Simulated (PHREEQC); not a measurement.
Part of a PHREEQC output (ion-association model, wateq4f.dat) (species under 1e-09 mol/kgw left out):

```
Initial solution 1.

-----------------------------Solution composition------------------------------

	Elements           Molality       Moles

	Cl                4.820e-02   4.820e-02
	Cu(2)             1.600e-03   1.600e-03
	K                 4.500e-02   4.500e-02
	S(6)              1.200e-01   1.200e-01

----------------------------Description of solution----------------------------

                                       pH  =   0.987      Charge balance
                                       pe  =   4.000
                        Activity of water  =   0.994
                 Ionic strength (mol/kgw)  =   1.874e-01
                       Mass of water (kg)  =   1.000e+00
                 Total alkalinity (eq/kg)  =  -2.400e-01
                       Temperature (°C)  =  70.00
                  Electrical balance (eq)  =  -7.938e-11
 Percent error, 100*(Cat-|An|)/(Cat+|An|)  =  -0.00
                               Iterations  =   9
                                  Total H  = 1.112524e+02
                                  Total O  = 5.598622e+01

----------------------------Distribution of species----------------------------

                                               Log       Log       Log    mole V
   Species          Molality    Activity  Molality  Activity     Gamma  cm³/mol

   H+              1.310e-01   1.029e-01    -0.883    -0.987    -0.105      0.00
   H2O             5.551e+01   9.942e-01     1.744    -0.003     0.000     18.43
Cl            4.820e-02
   Cl-             4.790e-02   3.335e-02    -1.320    -1.477    -0.157     (0)
   CuCl+           2.881e-04   2.027e-04    -3.540    -3.693    -0.153     (0)
   CuCl2           5.308e-06   5.542e-06    -5.275    -5.256     0.019     (0)
   CuCl3-          1.863e-09   1.311e-09    -8.730    -8.882    -0.153     (0)
Cu(2)         1.600e-03
   Cu+2            1.092e-03   3.329e-04    -2.962    -3.478    -0.516     (0)
   CuCl+           2.881e-04   2.027e-04    -3.540    -3.693    -0.153     (0)
   CuSO4           2.148e-04   2.243e-04    -3.668    -3.649     0.019     (0)
   CuCl2           5.308e-06   5.542e-06    -5.275    -5.256     0.019     (0)
   CuCl3-          1.863e-09   1.311e-09    -8.730    -8.882    -0.153     (0)
K             4.500e-02
   K+              4.355e-02   3.032e-02    -1.361    -1.518    -0.157     (0)
   KSO4-           1.449e-03   1.062e-03    -2.839    -2.974    -0.135     (0)
S(6)          1.200e-01
   HSO4-           1.090e-01   7.792e-02    -0.962    -1.108    -0.146     (0)
   SO4-2           9.287e-03   2.519e-03    -2.032    -2.599    -0.567     (0)
   KSO4-           1.449e-03   1.062e-03    -2.839    -2.974    -0.135     (0)
   CuSO4           2.148e-04   2.243e-04    -3.668    -3.649     0.019     (0)

------------------------------Saturation indices-------------------------------

  Phase               SI** log IAP   log K(343 K,   1 atm)

  Antlerite       -17.38     -9.09    8.29  Cu3(OH)4SO4
  Atacamite       -11.02     -5.48    5.54  Cu2(OH)3Cl
  Brochantite     -25.94    -10.60   15.34  Cu4(OH)6SO4
  Chalcanthite     -3.59     -6.09   -2.50  CuSO4:5H2O
  Cu(OH)2          -8.68     -1.51    7.17  Cu(OH)2
  CuOCuSO4        -15.69     -7.58    8.11  CuO:CuSO4
  CuSO4            -7.34     -6.08    1.27  CuSO4
  H2(g)            -9.97    -13.29   -3.32  H2
  H2O(g)           -0.50     -0.00    0.50  H2O
  Langite         -23.59    -10.60   12.98  Cu4(OH)6SO4:H2O
  Melanothallite   -8.98     -6.43    2.55  CuCl2
  O2(g)           -50.09    -53.18   -3.09  O2
  Tenorite         -7.66     -1.51    6.16  CuO

**For a gas, SI = log10(fugacity). Fugacity = pressure * phi / 1 atm.
  For ideal gases, phi = 1.
```

Problem. What share of the K does its main species hold, and what mean charge does dissolved K carry?

Solution. K+ holds 97 % of the K; over all its species the charge per K is 0.94.

This is a speciation only: nothing precipitates in the calculation. Species that the database lacks are ignored. Away from 25 °C the constants follow the database's enthalpies or fits; those with neither stay at their 25 °C values. Rows of some solids may be left out of the saturation table. The pe isn't typed and stays at its default of 4, so the indices of metals, sulfur and redox gases mean little. Solids whose constants lack an enthalpy keep their 25 °C log K in the table.
